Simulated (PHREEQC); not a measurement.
PHREEQC input (ion-association model, wateq4f.dat):

```
SOLUTION 1
  temp 25
  units mol/kgw
  pH 7 charge
  I 0.038
  Li 0.038
END
```

Output (species under 1e-10 mol/kgw left out):

```
Initial solution 1.

-----------------------------Solution composition------------------------------

	Elements           Molality       Moles

	I                 3.800e-02   3.800e-02
	Li                3.800e-02   3.800e-02

----------------------------Description of solution----------------------------

                                       pH  =   6.991      Charge balance
                                       pe  =   4.000
                        Activity of water  =   0.999
                 Ionic strength (mol/kgw)  =   3.800e-02
                       Mass of water (kg)  =   1.000e+00
                 Total alkalinity (eq/kg)  =  -1.170e-18
                       Temperature (°C)  =  25.00
                  Electrical balance (eq)  =  -4.097e-17
 Percent error, 100*(Cat-|An|)/(Cat+|An|)  =  -0.00
                               Iterations  =   4
                                  Total H  = 1.110124e+02
                                  Total O  = 5.550622e+01

----------------------------Distribution of species----------------------------

                                               Log       Log       Log    mole V
   Species          Molality    Activity  Molality  Activity     Gamma  cm³/mol

   H+              1.181e-07   1.021e-07    -6.928    -6.991    -0.063      0.00
   OH-             1.181e-07   9.792e-08    -6.928    -7.009    -0.081     (0)
   H2O             5.551e+01   9.987e-01     1.744    -0.001     0.000     18.07
I             3.800e-02
   I-              3.800e-02   3.180e-02    -1.420    -1.498    -0.077     (0)
Li            3.800e-02
   Li+             3.800e-02   3.221e-02    -1.420    -1.492    -0.072     (0)

------------------------------Saturation indices-------------------------------

  Phase               SI** log IAP   log K(298 K,   1 atm)

  H2(g)           -21.98    -25.13   -3.15  H2
  H2O(g)           -1.51     -0.00    1.51  H2O
  O2(g)           -39.22    -42.12   -2.89  O2

**For a gas, SI = log10(fugacity). Fugacity = pressure * phi / 1 atm.
  For ideal gases, phi = 1.
```

Precipitation was switched off in this run. Species that the database lacks are ignored. Rows of some solids may be left out of the saturation table. The pe isn't typed and stays at its default of 4, so the indices of metals, sulfur and redox gases mean little.
